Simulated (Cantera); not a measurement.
An adiabatic, constant-volume homogeneous reactor starts with CH4 : C2H6 : O2 : N2 = 1 : 0.042 : 2.47 : 9.28 (molar parts), at 1325 K and 1.28 atm. Integrator tolerance rtol = 1e-08.

Model: GRI-Mech 3.0 (53 species, 325 reactions), integrated in Cantera.

| quantity | before | after |
|---|---|---|
| time of steepest temperature rise | 2.47 ms | 30.3 ms |
| temperature at 3.00 s | 2827 K | 2764 K |
| equilibrium temperature | 2827 K | 2764 K |
| x(CH4) at 3.00 s | <1e-12 (gas-phase equilibrium <1e-12) | <1e-12 (gas-phase equilibrium <1e-12) |
| x(C2H6) at 3.00 s | <1e-12 (gas-phase equilibrium <1e-12) | <1e-12 (gas-phase equilibrium <1e-12) |
| x(O2) at 3.00 s | 0.0311 (gas-phase equilibrium 0.0311) | 0.0295 (gas-phase equilibrium 0.0295) |
| x(H2O2) at 3.00 s | 5.37e-7 (gas-phase equilibrium 5.37e-7) | 5.24e-7 (gas-phase equilibrium 5.24e-7) |
| x(CH3) at 3.00 s | <1e-12 (gas-phase equilibrium <1e-12) | <1e-12 (gas-phase equilibrium <1e-12) |
| x(CH2CO) at 3.00 s | <1e-12 (gas-phase equilibrium <1e-12) | <1e-12 (gas-phase equilibrium <1e-12) |
| x(H2) at 3.00 s | 0.0111 (gas-phase equilibrium 0.0111) | 0.00875 (gas-phase equilibrium 0.00875) |

Task: Name the change that produced these shifts.
A. initial temperature 1325 to 1700 K
B. pressure from 1.28 atm to 0.987 atm
C. initial temperature 1325 to 1125 K
D. initial temperature 1325 to 1773 K

Result: C, initial temperature 1325 to 1125 K
